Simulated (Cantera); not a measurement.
## Adiabatic ignition

An adiabatic, constant-pressure homogeneous reactor starts with 32.5 % CH3OH, 11.3 % O2, 42.5 % N2, 13.7 % H2O, at 1350 K and 1.68 atm.

Model: GRI-Mech 3.0 (53 species, 325 reactions), integrated in Cantera. GRI-Mech 3.0 was tuned for natural gas; its chemistry of methanol as a main component is partial and can be far from experiment.

| t (s) | T (K) | x CH3OH | x O2 | x H2O | x H2O2 | x CH2O |
|---|---|---|---|---|---|---|
| 3.00e-6 | 1350 | 0.325 | 0.113 | 0.137 | 5.78e-9 | 7.34e-6 |
| 6.59e-6 | 1350 | 0.325 | 0.113 | 0.137 | 4.03e-8 | 1.81e-5 |
| 1.45e-5 | 1350 | 0.325 | 0.113 | 0.137 | 3.09e-7 | 4.48e-5 |
| 3.18e-5 | 1350 | 0.325 | 0.113 | 0.137 | 2.25e-6 | 0.000113 |
| 6.98e-5 | 1350 | 0.325 | 0.113 | 0.137 | 1.32e-5 | 0.000341 |
| 0.000153 | 1351 | 0.323 | 0.112 | 0.138 | 7.28e-5 | 0.00162 |
| 0.000337 | 1395 | 0.276 | 0.0926 | 0.158 | 0.00252 | 0.0317 |
| 0.000739 | 1756 | 1.01e-7 | 4.62e-5 | 0.223 | 1.21e-9 | 2.49e-7 |
| 0.00162 | 1760 | 4.21e-8 | 5.15e-6 | 0.220 | 8.56e-11 | 1.27e-7 |
| 0.00357 | 1763 | 3.77e-8 | 1.33e-7 | 0.216 | 6.34e-12 | 1.20e-7 |
| 0.00783 | 1767 | 3.60e-8 | 4.61e-10 | 0.210 | 4.33e-12 | 1.20e-7 |
| 0.0172 | 1769 | 3.39e-8 | 4.29e-10 | 0.207 | 4.32e-12 | 1.17e-7 |
| 0.0378 | 1769 | 3.06e-8 | 4.23e-10 | 0.206 | 4.28e-12 | 1.10e-7 |
| 0.0829 | 1767 | 2.53e-8 | 4.12e-10 | 0.206 | 4.20e-12 | 9.76e-8 |
| 0.182 | 1766 | 1.80e-8 | 3.95e-10 | 0.205 | 4.08e-12 | 8.06e-8 |
| 0.400 | 1764 | 9.69e-9 | 3.76e-10 | 0.204 | 3.93e-12 | 6.13e-8 |
x: mole fraction; the columns are a selection and need not sum to one.

```
Quantity                                                              Result
---------------------------------  -----------------------------------------
time of steepest temperature rise                                   0.366 ms
temperature at 0.400 s                                                1764 K
equilibrium temperature                                               1761 K
x(CH3OH) at 0.400 s                 9.69e-9 (gas-phase equilibrium 6.02e-12)
x(O2) at 0.400 s                   3.76e-10 (gas-phase equilibrium 3.59e-10)
x(H2O) at 0.400 s                        0.204 (gas-phase equilibrium 0.204)
```
